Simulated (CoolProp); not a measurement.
The fluid at 441.21 K and 4.21 MPa flows at 0.58 m/s in a round tube of 4.6 mm bore and 1.5 µm roughness, fully developed (64/Re and Nu = 3.66 if laminar; Colebrook and Gnielinski if turbulent). The same conditions are run with several fluids, on thermodynamics alone (safety and materials aside).

The numbers come from the reference Helmholtz-energy equation of state of each fluid (CHF3 (R23): Penoncello 2003; ethane: Bücker 2006; R152A: Outcalt 1996; R22: Kamei 1995) in CoolProp.

| fluid | Reynolds number | Darcy friction factor | pressure drop (Pa/m) | heat-transfer coefficient (W/(m² K)) | mass flow (kg/h) |
|---|---|---|---|---|---|
| CHF3 (R23) | 10500 | 0.0310 | 98.1 | 193 | 3.00 |
| ethane | 6970 | 0.0345 | 47.5 | (withheld) | (withheld) |
| R152A | 15000 | 0.0284 | 103 | 343 | 3.44 |
| R22 | 15200 | 0.0283 | 124 | (withheld) | 4.14 |

### Question
Some entries are withheld; supply them.

### Answer

- ethane, heat-transfer coefficient (W/(m² K)): 231
- ethane, mass flow (kg/h): 1.31
- R22, heat-transfer coefficient (W/(m² K)): 243

Transport values come from each fluid's own correlations; those of R152A, R22 are estimates that may be off by 10 % or more.
